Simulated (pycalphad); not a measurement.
# Phase fractions of V-19.2Si (at.%)

All values are pycalphad results on the COST 507 light-alloy database (1999) (1 atm), not direct measurements. The data set is of 1999 and partly superseded. Amounts are mole fractions of atoms. Diffusion is slow at the low end, where real alloys seldom reach equilibrium.

```json
[
 {"T (°C)": "1937", "liquid": "1.000", "SIV3": "-", "bcc": "-"},
 {"T (°C)": "1857", "liquid": "0.324", "SIV3": "0.676", "bcc": "-"},
 {"T (°C)": "1777", "liquid": "-", "SIV3": "0.927", "bcc": "0.073"},
 {"T (°C)": "1697", "liquid": "-", "SIV3": "0.952", "bcc": "0.048"},
 {"T (°C)": "1617", "liquid": "-", "SIV3": "0.964", "bcc": "0.036"},
 {"T (°C)": "1537", "liquid": "-", "SIV3": "0.969", "bcc": "0.031"},
 {"T (°C)": "1457", "liquid": "-", "SIV3": "0.969", "bcc": "0.031"},
 {"T (°C)": "1377", "liquid": "-", "SIV3": "0.965", "bcc": "0.035"},
 {"T (°C)": "1297", "liquid": "-", "SIV3": "0.958", "bcc": "0.042"},
 {"T (°C)": "1217", "liquid": "-", "SIV3": "0.949", "bcc": "0.051"},
 {"T (°C)": "1137", "liquid": "-", "SIV3": "0.938", "bcc": "0.062"},
 {"T (°C)": "1057", "liquid": "-", "SIV3": "0.925", "bcc": "0.075"},
 {"T (°C)": "977", "liquid": "-", "SIV3": "0.910", "bcc": "0.090"},
 {"T (°C)": "897", "liquid": "-", "SIV3": "0.894", "bcc": "0.106"},
 {"T (°C)": "817", "liquid": "-", "SIV3": "0.877", "bcc": "0.123"},
 {"T (°C)": "737", "liquid": "-", "SIV3": "0.859", "bcc": "0.141"},
 {"T (°C)": "657", "liquid": "-", "SIV3": "0.841", "bcc": "0.159"},
 {"T (°C)": "577", "liquid": "-", "SIV3": "0.823", "bcc": "0.177"},
 {"T (°C)": "497", "liquid": "-", "SIV3": "0.806", "bcc": "0.194"},
 {"T (°C)": "417", "liquid": "-", "SIV3": "0.792", "bcc": "0.208"},
 {"T (°C)": "337", "liquid": "-", "SIV3": "0.781", "bcc": "0.219"},
 {"T (°C)": "257", "liquid": "-", "SIV3": "0.774", "bcc": "0.226"}
]
```

Database names, with the compositions (at.%) that they take in these runs: SIV3: V 75-80 Si 20-25.
